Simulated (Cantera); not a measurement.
Cantera with NASA thermochemical tables; ideal gases at 1 bar, condensed phases pure. Values are per mole of reaction as written; species without (g) are pure solids or liquids, kept so even where they would boil at 1 bar.

Task: Between 300 and 1523 K, where is each reaction favourable under standard conditions?
- O₂(g) + 2 PbCl₂ = 4 Cl(g) + 2 PbO(g)
- Cl₂(g) + PbO = PbCl₂ + O(g)

Result: 
- O₂(g) + 2 PbCl₂ = 4 Cl(g) + 2 PbO(g): ΔG° is 1146 kJ at 300 K and 438 kJ at 1523 K; it stays positive (K < 1). ΔH° is 1211 kJ and ΔS° 507 J/K at 1523 K.
- Cl₂(g) + PbO = PbCl₂ + O(g): ΔG° is 107 kJ at 300 K and 58 kJ at 1523 K; it stays positive (K < 1). ΔH° is 138 kJ and ΔS° 53 J/K at 1523 K.
